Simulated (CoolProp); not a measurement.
A simple Rankine cycle with 1-butene: condensing at 292.15 K, boiler at 0.754 MPa, turbine inlet 337.7 K, turbine efficiency 0.6, pump efficiency 0.8, no recuperator. Each further row changes one setting.

Values from CoolProp's reference Helmholtz-energy equation of state, Lemmon 2005. It is a short technical equation, of lower accuracy than the large ones.

| case | thermal efficiency (%) | net work (kJ/kg) | heat in (kJ/kg) | turbine exit temperature (K) | volume ratio over the turbine |
|---|---|---|---|---|---|
| as stated | 6.4 | 27.1 | 424 | 310.2 | 3.11 |
| turbine inlet 357.7 K | 6.4 | 29.7 | 462 | 331.6 | 3.07 |
| condensing temperature 284.15 K | 7.6 | 33.5 | 442 | 304.8 | 4.02 |
| boiler pressure 0.528 MPa | 4.5 | 19.6 | 433 | 320.2 | 2.14 |
| turbine efficiency 0.5 | 5.3 | 22.4 | 424 | 313.0 | 3.15 |
